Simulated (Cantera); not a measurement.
A closed system holds: 1 mol Ti, 83 mol H₂, 280 mol N₂, 0.6 mol C₃H₈, at 1950 K and 100000 Pa.

Cantera equilibrium calculation (NASA polynomials, part measured and part estimated; ideal gas, pure solids and liquids). Candidate condensed phases: C, C₆H₆, C₇H₈, C₈H₁₈, Ti, TiC, TiN; 93 gas species. Mutual solubility and eutectic melting of coexisting phases are not modelled. TiN, TiC: taken at fixed stoichiometry. Condensed phases not in the tables: solid solutions among these carbides, nitrides and lower oxides. Equilibrium is a limit: real reactors are often held back by kinetics, nucleation or transport.

Base state: N₂ 0.764, H₂ 0.232, HCN 0.00331, H 0.000552, HNC 0.000172, C₂H₂ (acetylene) 5.41e-5, CH₄ 1.71e-5 (mole fractions); condensed: TiC(s) + TiN(s).

What changes in the equilibrium state with this change: temperature from 1950 K to 1598 K?


```csv
species,before,after
N₂,0.764,0.766
H₂,0.232,0.233
HCN,0.00331,0.000855
H,0.000552,2.57e-5
HNC,0.000172,1.94e-5
"TiC(s), mol",0.481,0
"TiN(s), mol",0.519,1.00
"C(graphite), mol",0,1.44
```
TiN: taken at fixed stoichiometry.

What changes in the equilibrium state with this change: temperature from 1950 K to 1075 K?


| species | before | after |
|---|---|---|
| N₂ | 0.764 | 0.768 |
| H₂ | 0.232 | 0.230 |
| CH₄ | 1.71e-5 | 0.00238 |
| HCN | 0.00331 | 6.66e-6 |
| H | 0.000552 | 7.03e-9 |
| C₂H₂ (acetylene) | 5.41e-5 | 1.73e-9 |
| HNC | 0.000172 | 1.64e-8 |
| NH₃ | 2.13e-6 | 3.53e-5 |
| TiC(s), mol | 0.481 | 0 |
| TiN(s), mol | 0.519 | 1.00 |
| C(graphite), mol | 0 | 0.931 |
TiN: taken at fixed stoichiometry.
